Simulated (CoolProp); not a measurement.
The fluid at 314.02 K and 2.08 MPa flows at 5.1 m/s in a round tube of 4.6 mm bore and 15 µm roughness, fully developed (64/Re and Nu = 3.66 if laminar; Colebrook and Gnielinski if turbulent). The same conditions are run with several fluids, on thermodynamics alone (safety and materials aside).

Values from CoolProp's reference Helmholtz-energy equation of state of each fluid (CH2F2 (R32): Tillner-Roth 1997; oxygen: Schmidt 1985; ethane: Bücker 2006; methane: Setzmann 1991; CHF3 (R23): Penoncello 2003).

Problem. Rank CH2F2 (R32), oxygen, ethane, methane, CHF3 (R23) by Reynolds number, highest first.

Solution. CHF3 (R23) (94900), CH2F2 (R32) (89200), ethane (62900), oxygen (27600), methane (25800)

```tsv
fluid	Darcy friction factor	pressure drop (Pa/m)	heat-transfer coefficient (W/(m² K))	mass flow (kg/h)
CH2F2 (R32)	0.0282	4410	1390	16.9
oxygen	0.0307	2230	542	7.85
ethane	0.0287	2280	1150	8.56
methane	0.0309	1150	685	4.02
CHF3 (R23)	0.0281	5170	1160	19.9
```

Above 300 K oxygen's equation is extrapolated.

Transport values come from each fluid's own correlations; those of CH2F2 (R32) are estimates that may be off by 10 % or more.
